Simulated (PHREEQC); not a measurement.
Predominance of Fe at 25 °C: total Fe 6e-05 mol/kgw, in an inert sodium salt; pH is set by adding NaOH or an inert acid, and the ionic strength runs from 0.010 to 0.15 mol/kgw over the map. No CO2 enters from the air. The second axis is pe, inside the stability field of water, with full redox equilibrium. The run lets Hematite, Magnetite precipitate or redissolve, and no other solid.  Each point names the form that holds most of the Fe.

Computed with PHREEQC (ion-association model, wateq4f.dat).

At pe = 5, how does the predominant form change with pH (grid from 1 to 13, step 1)?

Fe+2 at pH 1 to 3; Hematite (solid) at pH 4 to 13.

At pe = -7, how does the predominant form change with pH (grid from 8 to 13, step 1)?

Magnetite (solid) at pH 8 to 10; Hematite (solid) at pH 11 to 13.

Phases and species missing from the database can't appear, and slow reactions may keep a real system off this map.  Solid Fe(OH)2 and iron metal are not in the database.
